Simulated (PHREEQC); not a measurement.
Copper plating or etch bath (model solution)

A solution holds 0.1 mol Cu(NO3)2, 0.00031 mol HNO3 and 0.0475 mol FeCl3 per kg of water, at 25 °C. It is in equilibrium with CO2 at log p = -3.4 (atm). Otherwise closed; pH follows from the charge balance.

Model: ion-association model, phreeqc.dat, run in PHREEQC.

Give the saturation index SI = log(IAP/K) of Hematite (Fe2O3), Goethite (FeOOH), Fe(OH)3(a) (Fe(OH)3), before anything precipitates. Which could form?

Hematite +10.31; Goethite +4.15; Fe(OH)3(a) -1.74. Supersaturated: Hematite, Goethite. (pH 1.99.)

A positive SI says that a solid can form, not how fast.
